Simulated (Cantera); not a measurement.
Standard-state values (1 bar) from the NASA 1993 polynomials, evaluated with Cantera. Values are per mole of reaction as written; species without (g) are pure solids or liquids, kept so even where they would boil at 1 bar. NbO: taken at fixed stoichiometry.

H2O(g) + Nb2O5 = 2 NbO2(g) + 2 OH(g)

```json
[
 {"T (K)": "1498", "ΔH° (kJ)": "1772.7", "ΔS° (J/K)": "530.0", "ΔG° (kJ)": "978.7", "log10 K": "-34.13", "condensed phases": "Nb2O5(s)"},
 {"T (K)": "1598", "ΔH° (kJ)": "1767.8", "ΔS° (J/K)": "526.9", "ΔG° (kJ)": "925.9", "log10 K": "-30.26", "condensed phases": "Nb2O5(s)"},
 {"T (K)": "1698", "ΔH° (kJ)": "1762.8", "ΔS° (J/K)": "523.8", "ΔG° (kJ)": "873.4", "log10 K": "-26.87", "condensed phases": "Nb2O5(s)"},
 {"T (K)": "1798", "ΔH° (kJ)": "1652.8", "ΔS° (J/K)": "462.1", "ΔG° (kJ)": "821.9", "log10 K": "-23.88", "condensed phases": "Nb2O5(l)"},
 {"T (K)": "1898", "ΔH° (kJ)": "?", "ΔS° (J/K)": "?", "ΔG° (kJ)": "?", "log10 K": "?", "condensed phases": "Nb2O5(l)"},
 {"T (K)": "1998", "ΔH° (kJ)": "?", "ΔS° (J/K)": "?", "ΔG° (kJ)": "?", "log10 K": "?", "condensed phases": "Nb2O5(l)"},
 {"T (K)": "2098", "ΔH° (kJ)": "1620.0", "ΔS° (J/K)": "445.3", "ΔG° (kJ)": "685.8", "log10 K": "-17.08", "condensed phases": "Nb2O5(l)"},
 {"T (K)": "2198", "ΔH° (kJ)": "?", "ΔS° (J/K)": "?", "ΔG° (kJ)": "?", "log10 K": "?", "condensed phases": "Nb2O5(l)"},
 {"T (K)": "2298", "ΔH° (kJ)": "1598.2", "ΔS° (J/K)": "435.3", "ΔG° (kJ)": "597.8", "log10 K": "-13.59", "condensed phases": "Nb2O5(l)"}
]
```

Fill in the missing entries.


- 1898, ΔH° (kJ): 1641.9
- 1898, ΔS° (J/K): 456.2
- 1898, ΔG° (kJ): 776.0
- 1898, log10 K: -21.35
- 1998, ΔH° (kJ): 1630.9
- 1998, ΔS° (J/K): 450.6
- 1998, ΔG° (kJ): 730.6
- 1998, log10 K: -19.10
- 2198, ΔH° (kJ): 1609.1
- 2198, ΔS° (J/K): 440.2
- 2198, ΔG° (kJ): 641.6
- 2198, log10 K: -15.25
